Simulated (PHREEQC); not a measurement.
Part of a PHREEQC output (ion-association model, wateq4f.dat) (species under 1e-09 mol/kgw left out):

```
Initial solution 1.

-----------------------------Solution composition------------------------------

	Elements           Molality       Moles

	Fe(3)             9.000e-05   9.000e-05
	N(-3)             1.140e-02   1.140e-02
	Na                1.700e-03   1.700e-03
	S(6)              5.835e-03   5.835e-03

----------------------------Description of solution----------------------------

                                       pH  =   7.174      Charge balance
                                       pe  =   4.000
                        Activity of water  =   1.000
                 Ionic strength (mol/kgw)  =   1.668e-02
                       Mass of water (kg)  =   1.000e+00
                 Total alkalinity (eq/kg)  =   1.520e-03
                       Temperature (°C)  =  75.00
                  Electrical balance (eq)  =  -1.041e-17
 Percent error, 100*(Cat-|An|)/(Cat+|An|)  =  -0.00
                               Iterations  =   6
                                  Total H  = 1.110569e+02
                                  Total O  = 5.552983e+01

----------------------------Distribution of species----------------------------

                                               Log       Log       Log    mole V
   Species          Molality    Activity  Molality  Activity     Gamma  cm³/mol

   OH-             3.368e-06   2.912e-06    -5.473    -5.536    -0.063     (0)
   H+              7.559e-08   6.700e-08    -7.122    -7.174    -0.052      0.00
   H2O             5.551e+01   9.997e-01     1.744    -0.000     0.000     18.48
Fe(3)         9.000e-05
   Fe(OH)3         7.627e-05   7.656e-05    -4.118    -4.116     0.002     (0)
   Fe(OH)2+        7.058e-06   6.161e-06    -5.151    -5.210    -0.059     (0)
   Fe(OH)4-        6.672e-06   5.824e-06    -5.176    -5.235    -0.059     (0)
N(-3)         1.140e-02
   NH4+            9.589e-03   8.319e-03    -2.018    -2.080    -0.062     (0)
   NH3             1.427e-03   1.427e-03    -2.846    -2.846     0.000     (0)
   NH4SO4-         3.833e-04   3.340e-04    -3.416    -3.476    -0.060     (0)
Na            1.700e-03
   Na+             1.666e-03   1.448e-03    -2.778    -2.839    -0.061     (0)
   NaSO4-          3.400e-05   2.968e-05    -4.469    -4.528    -0.059     (0)
S(6)          5.835e-03
   SO4-2           5.418e-03   3.116e-03    -2.266    -2.506    -0.240     (0)
   NH4SO4-         3.833e-04   3.340e-04    -3.416    -3.476    -0.060     (0)
   NaSO4-          3.400e-05   2.968e-05    -4.469    -4.528    -0.059     (0)
   HSO4-           8.305e-08   7.218e-08    -7.081    -7.142    -0.061     (0)

------------------------------Saturation indices-------------------------------

  Phase               SI** log IAP   log K(348 K,   1 atm)

  Fe(OH)3(a)        0.94      5.83    4.89  Fe(OH)3
  Goethite          8.36      5.83   -2.52  FeOOH
  H2(g)           -22.35    -25.68   -3.34  H2
  H2O(g)           -0.40     -0.00    0.40  H2O
  Hematite         18.92     11.67   -7.26  Fe2O3
  Jarosite-Na      -2.78    -11.87   -9.09  NaFe3(SO4)2(OH)6
  JarositeH        -5.01    -16.21  -11.20  (H3O)Fe3(SO4)2(OH)6
  Maghemite         5.28     11.67    6.39  Fe2O3
  Mirabilite       -9.07     -8.19    0.88  Na2SO4:10H2O
  NH3(g)           -3.76     -2.85    0.91  NH3
  O2(g)           -24.10    -27.20   -3.10  O2
  Thenardite       -7.95     -8.18   -0.24  Na2SO4

**For a gas, SI = log10(fugacity). Fugacity = pressure * phi / 1 atm.
  For ideal gases, phi = 1.
```

**Question.** What share of the Fe does its main species hold, and what mean charge does dissolved Fe carry?

**Answer.** Fe(OH)3 holds 85 % of the Fe; over all its species the charge per Fe is 0.00.

No solid was allowed to form. The solution is supersaturated, for example in Hematite (slow to form), Goethite (slow to form), so a real one may precipitate; this is no full list. At this temperature some constants are extrapolated from 25 °C, and those without enthalpy data are left unchanged. Rows of some solids may be left out of the saturation table. The pe isn't typed and stays at its default of 4, so the indices of metals, sulfur and redox gases mean little. Solids whose constants lack an enthalpy keep their 25 °C log K in the table.
